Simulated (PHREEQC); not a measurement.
PHREEQC input (ion-association model, phreeqc.dat):

```
SOLUTION 1
  temp 20
  units mol/kgw
  pH 7 charge
  S(6) 0.063
  N(-3) 0.126
END
```

Output (species under 1e-08 mol/kgw left out):

```
Initial solution 1.

-----------------------------Solution composition------------------------------

	Elements           Molality       Moles

	N(-3)             1.260e-01   1.260e-01
	S(6)              6.300e-02   6.300e-02

----------------------------Description of solution----------------------------

                                       pH  =   5.498      Charge balance
                                       pe  =   4.000
    Specific Conductance (µS/cm,  20°C)  = 9885
                        Density (g/cm³)  =   1.00322
                               Volume (L)  =   1.00509
                        Activity of water  =   0.997
                 Ionic strength (mol/kgw)  =   1.517e-01
                       Mass of water (kg)  =   1.000e+00
                 Total alkalinity (eq/kg)  =   2.727e-12
                       Temperature (°C)  =  20.00
                  Electrical balance (eq)  =  -3.847e-11
 Percent error, 100*(Cat-|An|)/(Cat+|An|)  =  -0.00
                               Iterations  =   5
                                  Total H  = 1.115164e+02
                                  Total O  = 5.575822e+01

----------------------------Distribution of species----------------------------

                                               Log       Log       Log    mole V
   Species          Molality    Activity  Molality  Activity     Gamma  cm³/mol

   H+              3.926e-06   3.179e-06    -5.406    -5.498    -0.092      0.00
   H2O             5.551e+01   9.971e-01     1.744    -0.001     0.000     18.05
N(-3)         1.260e-01
   NH4+            1.074e-01   7.612e-02    -0.969    -1.118    -0.149     18.04
   NH4SO4-         1.863e-02   1.417e-02    -1.730    -1.849    -0.119     36.79
   NH3             9.199e-06   9.526e-06    -5.036    -5.021     0.015     24.19
S(6)          6.300e-02
   SO4-2           4.436e-02   1.445e-02    -1.353    -1.840    -0.487     15.09
   NH4SO4-         1.863e-02   1.417e-02    -1.730    -1.849    -0.119     36.79
   HSO4-           5.276e-06   4.014e-06    -5.278    -5.396    -0.119     40.22

------------------------------Saturation indices-------------------------------

  Phase               SI** log IAP   log K(293 K,   1 atm)

  H2(g)           -19.04    -22.12   -3.09  H2
  H2O(g)           -1.63     -0.00    1.63  H2O
  NH3(g)           -6.92     -5.02    1.90  NH3
  O2(g)           -46.92    -49.78   -2.85  O2

**For a gas, SI = log10(fugacity). Fugacity = pressure * phi / 1 atm.
  For ideal gases, phi = 1.
```

No solid was allowed to form. Rows of some solids may be left out of the saturation table. The pe isn't typed and stays at its default of 4, so the indices of metals, sulfur and redox gases mean little. The printed conductance leaves out ions that have no diffusion coefficient in the database.
